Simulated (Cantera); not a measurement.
A Cantera script and what it prints.

```python
import numpy as np
import cantera as ct

gas_names = """
    O2 CL2
""".split()
cond_names = """
    Ca(b) CaCL2(s) CaO(s)
""".split()


# ... load() reads the species with a 1 bar reference pressure and builds the phases ...
species = {s.name: s for s in load("nasa_gas.yaml", gas_names) + load("nasa_condensed.yaml", cond_names)}
T = 800
g = {n: (s.thermo.h(T) - T * s.thermo.s(T)) / (ct.gas_constant * T * np.log(10)) for n, s in species.items()}
valid = cond_names  # the entries whose range holds T


def stable(la, lb):
    # potentials (over RT ln 10) of the two non-metals from log10 p(O2) and log10 p(CL2) in bar
    mu = {}
    mu["O"] = (g["O2"] + la) / 2
    mu["Cl"] = (g["CL2"] + lb) / 2
    cost = {}
    for n in valid:
        c = species[n].composition
        cost[n] = (g[n] - sum(c.get(e, 0) * m for e, m in mu.items())) / c["Ca"]
    return min(cost, key=cost.get)


results = []
for lb in [0, -4, -8, -12, -16, -20, -24, -28, -32, -36]:
    row = [stable(la, lb) for la in [-56, -52.9, -49.8, -46.7, -43.6, -40.4, -37.3, -34.2, -31.1, -28, -24.9, -21.8, -18.7, -15.6, -12.4, -9.3, -6.2, -3.1, 0]]
    results.append(row)
    print(f"{lb:6.1f}  " + " ".join(f"{valid.index(n):x}" for n in row))
print("key: " + ", ".join(f"{i:x} {n}" for i, n in enumerate(valid)))
```

Output:

```
   0.0  1 1 1 1 1 1 1 1 1 1 1 1 1 1 1 1 1 1 1
  -4.0  1 1 1 1 1 1 1 1 1 1 1 1 1 1 1 1 1 1 1
  -8.0  1 1 1 1 1 1 1 1 1 1 1 1 1 1 1 1 1 1 2
 -12.0  1 1 1 1 1 1 1 1 1 1 1 1 1 1 1 1 2 2 2
 -16.0  1 1 1 1 1 1 1 1 1 1 1 1 1 2 2 2 2 2 2
 -20.0  1 1 1 1 1 1 1 1 1 1 1 2 2 2 2 2 2 2 2
 -24.0  1 1 1 1 1 1 1 1 2 2 2 2 2 2 2 2 2 2 2
 -28.0  1 1 1 1 1 1 2 2 2 2 2 2 2 2 2 2 2 2 2
 -32.0  1 1 1 2 2 2 2 2 2 2 2 2 2 2 2 2 2 2 2
 -36.0  2 2 2 2 2 2 2 2 2 2 2 2 2 2 2 2 2 2 2
key: 0 Ca(b), 1 CaCL2(s), 2 CaO(s)
```

Source: NASA polynomial tables (part measured, part estimated), evaluated in Cantera. Not in the tables: oxide halides.
